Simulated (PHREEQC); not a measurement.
Predominance of Si at 40 °C: total Si 3e-05 mol/kgw, in an inert sodium salt; pH is set by adding NaOH or an inert acid, and the ionic strength runs from 0.010 to 0.77 mol/kgw over the map. No CO2 enters from the air. The second axis is log10 of total F in mol/kgw; Si is present as Si, under 0.21 atm of O2. Solids allowed: Quartz. Others were left out.  Each point names the form that holds most of the Si.

Equilibrium calculation in PHREEQC: ion-association model, wateq4f.dat.

```
log total F | pH from 4 to 13 in steps of 0.75
    -1 | 4441111122223
  -1.5 | 4411111122223
    -2 | 4111111122223
  -2.5 | 1111111122223
    -3 | 1111111122223
  -3.5 | 1111111122223
    -4 | 1111111122223
  -4.5 | 1111111122223
    -5 | 1111111122223
  -5.5 | 1111111122223
    -6 | 1111111122223
  -6.5 | 1111111122223
    -7 | 1111111122223
```

Key: 1 = H4SiO4 (aq), 2 = H3SiO4-, 3 = H2SiO4-2, 4 = SiF6-2.

Phases and species missing from the database can't appear, and slow reactions may keep a real system off this map. Constants without temperature data keep their 25 °C values here. SiF6-2 is the database's only silicon fluoride.
